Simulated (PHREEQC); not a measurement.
**Hard or scaling water: an equilibrium model**

Consider water at 85 °C with 0.1 mol SrCl2, 0.00072 mol Na2SO4 and 0.013 mol NaCl per kg of water. Closed to the air; pH follows from the charge balance.

All values are PHREEQC results (ion-association model, phreeqc.dat), not measurements.

This is a speciation only: nothing precipitates in the calculation.

Problem. Predict the activity of water.

Solution. activity of water 0.994.

Problem. In which forms is S present?

Solution. SrSO4 62 %, SO4-2 37 %, NaSO4- 0.8 % of the S.

Examples of supersaturated solids here: Celestite. Others may be too. Away from 25 °C the constants follow the database's enthalpies or fits; those with neither stay at their 25 °C values.
